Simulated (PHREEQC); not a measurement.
PHREEQC input (ion-association model, phreeqc.dat):

```
SOLUTION 1
  temp 58
  units mol/kgw
  pH 7 charge
  P 0.2848
  K 0.2896
END
```

Output:

```
Initial solution 1.

-----------------------------Solution composition------------------------------

	Elements           Molality       Moles

	K                 2.896e-01   2.896e-01
	P                 2.848e-01   2.848e-01

----------------------------Description of solution----------------------------

                                       pH  =   4.893      Charge balance
                                       pe  =   4.000
    Specific Conductance (µS/cm,  58°C)  = 42188
                        Density (g/cm³)  =   1.01027
                               Volume (L)  =   1.02838
                        Activity of water  =   0.990
                 Ionic strength (mol/kgw)  =   2.937e-01
                       Mass of water (kg)  =   1.000e+00
                 Total alkalinity (eq/kg)  =   4.800e-03
                       Temperature (°C)  =  58.00
                  Electrical balance (eq)  =  -8.311e-10
 Percent error, 100*(Cat-|An|)/(Cat+|An|)  =  -0.00
                               Iterations  =   9
                                  Total H  = 1.115772e+02
                                  Total O  = 5.664542e+01

----------------------------Distribution of species----------------------------

                                               Log       Log       Log    mole V
   Species          Molality    Activity  Molality  Activity     Gamma  cm³/mol

   H+              1.656e-05   1.280e-05    -4.781    -4.893    -0.112      0.00
   OH-             1.014e-08   6.698e-09    -7.994    -8.174    -0.180     -2.93
   H2O             5.551e+01   9.902e-01     1.744    -0.004     0.000     18.31
H(0)          1.612e-21
   H2              8.062e-22   8.626e-22   -21.094   -21.064     0.029     28.58
K             2.896e-01
   K+              2.890e-01   1.927e-01    -0.539    -0.715    -0.176     10.17
   KHPO4-          6.008e-04   4.264e-04    -3.221    -3.370    -0.149     37.42
O(0)          0.000e+00
   O2              0.000e+00   0.000e+00   -40.701   -40.672     0.029     32.29
P             2.848e-01
   H2PO4-          2.790e-01   1.980e-01    -0.554    -0.703    -0.149     33.39
   HPO4-2          4.713e-03   1.134e-03    -2.327    -2.945    -0.618      7.47
   KHPO4-          6.008e-04   4.264e-04    -3.221    -3.370    -0.149     37.42
   H3PO4           4.969e-04   5.316e-04    -3.304    -3.274     0.029     48.62
   PO4-3           2.496e-09   7.236e-11    -8.603   -10.141    -1.538    -21.66

------------------------------Saturation indices-------------------------------

  Phase               SI** log IAP   log K(331 K,   1 atm)

  H2(g)           -17.93    -21.06   -3.14  H2
  H2O(g)           -0.75     -0.00    0.75  H2O
  O2(g)           -37.61    -40.67   -3.06  O2

**For a gas, SI = log10(fugacity). Fugacity = pressure * phi / 1 atm.
  For ideal gases, phi = 1.
```

Precipitation was switched off in this run. At this temperature some constants are extrapolated from 25 °C, and those without enthalpy data are left unchanged. Rows of some solids may be left out of the saturation table. The pe isn't typed and stays at its default of 4, so the indices of metals, sulfur and redox gases mean little. Solids whose constants lack an enthalpy keep their 25 °C log K in the table.
